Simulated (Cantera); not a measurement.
A Cantera script and what it prints.

```python
import numpy as np
import cantera as ct

gas_names = """
    F FO FO2 F2 F2O FS2F,fluorodisu H HF HOF HO2 HSO3F H2 H2F2 H2O H2O2 H2S H2SO4 H3F3 H4F4 H5F5 H6F6
    H7F7 O OH O2 O3 S SF SF2 SF3 SF4 SF5 SF6 SH SO SOF2 SO2 SO2F2 SO3 S2 S2F2,thiothiony S2O S8
""".split()
cond_names = """
    H2O(s) H2O(L) H2SO4(L) S(cr1) S(cr2) S(L)
""".split()


# ... load() reads the species with a 1 bar reference pressure and builds the phases ...
atoms = {
    'SF6': {'S': 1, 'F': 6},
    'H2O': {'H': 2, 'O': 1},
    'H2': {'H': 2},
}
top_T = {}  # K; cautious upper limits of use, not melting points


# ... equilibrate(T, P, feed) seeds the gas with the atoms and calls Mixture.equilibrate('TP', solver="vcs", rtol=1e-11, max_steps=5000) ...
results = []
feed = {'SF6': 1, 'H2O': 0.11, 'H2': 0.81}  # mol
P = 13332.2  # Pa
for T in [2450, 2500, 2550, 2600, 2650, 2700, 2750, 2800, 2850, 2900, 2950, 3000, 3050, 3100]:
    mix = equilibrate(T, P, feed)
    results.append((T, P, feed, dict(zip(mix.species_names, mix.species_moles))))

top = {s: max(r[3][s] / sum(r[3][g] for g in gas_names) for r in results) for s in gas_names}
cols = sorted((s for s in top if top[s] > 0.0001), key=lambda s: -top[s])[:7]
seen = [c for c in cond_names if any(r[3].get(c, 0) > 1e-12 for r in results)]
print("log10 of partial pressures in bar; condensed amounts in mol")
print(f"{'T/K':>10s}" + "".join(f"{s[:9]:>10s}" for s in cols + seen))
for T, P, feed, n in results:
    ng = sum(n[g] for g in gas_names)
    print(f"{T:10.4g}" + "".join(f"{np.log10(max(n[s] / ng * P / 1e5, 1e-99)):10.3f}" for s in cols)
          + "".join(f"{n.get(c, 0):10.4g}" for c in seen))
```

Result:

```
log10 of partial pressures in bar; condensed amounts in mol
       T/K         F        HF         S       SF2        SF        S2        SO
      2450    -1.139    -1.384    -2.731    -2.128    -2.309    -2.559    -2.792
      2500    -1.126    -1.396    -2.595    -2.285    -2.312    -2.474    -2.764
      2550    -1.115    -1.407    -2.481    -2.458    -2.332    -2.424    -2.745
      2600    -1.108    -1.415    -2.383    -2.641    -2.367    -2.399    -2.733
      2650    -1.103    -1.421    -2.297    -2.831    -2.412    -2.394    -2.726
      2700    -1.100    -1.426    -2.222    -3.024    -2.464    -2.404    -2.721
      2750    -1.098    -1.430    -2.156    -3.219    -2.521    -2.425    -2.719
      2800    -1.098    -1.434    -2.097    -3.413    -2.582    -2.457    -2.719
      2850    -1.097    -1.437    -2.046    -3.607    -2.647    -2.497    -2.722
      2900    -1.097    -1.440    -2.001    -3.800    -2.714    -2.545    -2.727
      2950    -1.097    -1.443    -1.961    -3.991    -2.784    -2.599    -2.734
      3000    -1.098    -1.445    -1.927    -4.180    -2.856    -2.660    -2.745
      3050    -1.098    -1.448    -1.898    -4.366    -2.929    -2.726    -2.760
      3100    -1.099    -1.450    -1.872    -4.551    -3.003    -2.797    -2.779
```

These are equilibrium values from Cantera (NASA tables, ideal gas, pure condensed phases), not measurements of a reactor. The tables' values for S2F2 (SSF2), SF3, SOF2, FS2F (FSSF) are old estimates; treat these amounts as uncertain.
